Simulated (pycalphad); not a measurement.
All values are pycalphad results on the COST 507 light-alloy database (1999) (1 atm), not direct measurements. The database dates from 1999; later assessments differ in places, in temperatures and in the compounds included. Amounts are mole fractions of atoms. Kinetics are ignored, which matters at the lower temperatures.

Q: Give the equilibrium state of Si-40.2Zr (at.%) at 2125 K.

A: SIZR, fraction 0.622, with 50.0 Zr at.%; liquid, fraction 0.378, with 24.1 Zr at.%.

Q: Give the equilibrium state of Si-40.2Zr (at.%) at 850 K.

A: SI2ZR, fraction 0.588, with 33.3 Zr at.%; SIZR, fraction 0.412, with 50.0 Zr at.%.

Database names, with the compositions (at.%) that they take in these runs: SIZR: Si 50 Zr 50; SI2ZR: Si 67 Zr 33.
